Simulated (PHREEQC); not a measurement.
PHREEQC input (ion-association model, phreeqc.dat):

```
SOLUTION 1
  temp 25
  units mol/kgw
  pH 7 charge
  N(5) 0.93
  Al 0.31
  C(4) 1 CO2(g) -1
END
```

Output (species under 1e-12 mol/kgw left out):

```
Initial solution 1.

-----------------------------Solution composition------------------------------

	Elements           Molality       Moles

	Al                3.100e-01   3.100e-01
	C(4)              2.220e-03   2.220e-03  Equilibrium with CO2(g)
	N(5)              9.300e-01   9.300e-01

----------------------------Description of solution----------------------------

                                       pH  =   3.044      Charge balance
                                       pe  =   4.000
    Specific Conductance (µS/cm,  25°C)  = 45526
                        Density (g/cm³)  =   1.04570
                               Volume (L)  =   1.01955
                        Activity of water  =   0.979
                 Ionic strength (mol/kgw)  =   1.858e+00
                       Mass of water (kg)  =   1.000e+00
                 Total alkalinity (eq/kg)  =  -1.416e-13
                       Total CO2 (mol/kg)  =   2.220e-03
                       Temperature (°C)  =  25.00
                  Electrical balance (eq)  =  -1.196e-13
 Percent error, 100*(Cat-|An|)/(Cat+|An|)  =  -0.00
                               Iterations  =  15
                                  Total H  = 1.110149e+02
                                  Total O  = 5.830190e+01

----------------------------Distribution of species----------------------------

                                               Log       Log       Log    mole V
   Species          Molality    Activity  Molality  Activity     Gamma  cm³/mol

   H+              1.242e-03   9.032e-04    -2.906    -3.044    -0.138      0.00
   OH-             2.046e-11   1.097e-11   -10.689   -10.960    -0.271     -0.83
   H2O             5.551e+01   9.789e-01     1.744    -0.009     0.000     18.07
Al            3.100e-01
   Al+3            3.088e-01   1.761e-02    -0.510    -1.754    -1.244    -39.52
   AlOH+2          1.234e-03   1.895e-04    -2.909    -3.722    -0.814    -26.37
   Al(OH)2+        2.572e-06   1.610e-06    -5.590    -5.793    -0.203     (0)
   Al(OH)3         1.676e-10   2.571e-10    -9.776    -9.590     0.186     (0)
C(4)          2.220e-03
   CO2             2.217e-03   3.401e-03    -2.654    -2.468     0.186     34.43
   HCO3-           2.618e-06   1.639e-06    -5.582    -5.785    -0.203     30.22
   (CO2)2          1.384e-07   2.123e-07    -6.859    -6.673     0.186     68.87
N(5)          9.300e-01
   NO3-            9.300e-01   4.697e-01    -0.032    -0.328    -0.297     30.91

------------------------------Saturation indices-------------------------------

  Phase               SI** log IAP   log K(298 K,   1 atm)

  Al(OH)3(a)       -3.45      7.35   10.80  Al(OH)3
  CO2(g)           -1.00     -2.47   -1.47  CO2	 Pressure   0.1 atm, phi 0.999
  Gibbsite         -0.76      7.35    8.11  Al(OH)3
  H2(g)           -14.14    -17.24   -3.10  H2
  H2O(g)           -1.51     -0.01    1.50  H2O
  O2(g)           -55.03    -57.92   -2.89  O2

**For a gas, SI = log10(fugacity). Fugacity = pressure * phi / 1 atm.
  For ideal gases, phi = 1.
```

This is a speciation only: nothing precipitates in the calculation. The ionic strength is past about 0.7 mol/kgw, beyond the range of this activity model, so the values are rough. Species that the database lacks are ignored. Rows of some solids may be left out of the saturation table. The pe isn't typed and stays at its default of 4, so the indices of metals, sulfur and redox gases mean little.
